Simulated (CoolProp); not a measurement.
Properties of CF3OCH3 (HFE-143m) along the isobar 7.2 MPa.

Values from CoolProp's reference Helmholtz-energy equation of state, Akasaka 2012.

```json
[
 {"T (K)": "277", "phase": "liquid", "density (kg/m³)": "1185", "speed of sound (m/s)": "645.8", "expansivity (1/kK)": "2.260", "fugacity coefficient": "0.04786"},
 {"T (K)": "290.3", "phase": "liquid", "density (kg/m³)": "1148", "speed of sound (m/s)": "595.9", "expansivity (1/kK)": "2.433", "fugacity coefficient": "0.07108"},
 {"T (K)": "303.5", "phase": "liquid", "density (kg/m³)": "1110", "speed of sound (m/s)": "546.5", "expansivity (1/kK)": "2.650", "fugacity coefficient": "0.1005"},
 {"T (K)": "316.8", "phase": "liquid", "density (kg/m³)": "1070", "speed of sound (m/s)": "496.9", "expansivity (1/kK)": "2.933", "fugacity coefficient": "0.1368"},
 {"T (K)": "330", "phase": "liquid", "density (kg/m³)": "1027", "speed of sound (m/s)": "447.7", "expansivity (1/kK)": "3.305", "fugacity coefficient": "0.1794"},
 {"T (K)": "343.3", "phase": "liquid", "density (kg/m³)": "979.7", "speed of sound (m/s)": "398.1", "expansivity (1/kK)": "3.819", "fugacity coefficient": "0.2285"},
 {"T (K)": "356.6", "phase": "liquid", "density (kg/m³)": "926.9", "speed of sound (m/s)": "348.4", "expansivity (1/kK)": "4.555", "fugacity coefficient": "0.2830"},
 {"T (K)": "369.8", "phase": "liquid", "density (kg/m³)": "867.0", "speed of sound (m/s)": "299.3", "expansivity (1/kK)": "5.661", "fugacity coefficient": "0.3412"},
 {"T (K)": "383.1", "phase": "supercritical", "density (kg/m³)": "795.2", "speed of sound (m/s)": "250.0", "expansivity (1/kK)": "7.495", "fugacity coefficient": "0.4023"},
 {"T (K)": "396.3", "phase": "supercritical", "density (kg/m³)": "706.4", "speed of sound (m/s)": "202.2", "expansivity (1/kK)": "10.80", "fugacity coefficient": "0.4634"}
]
```
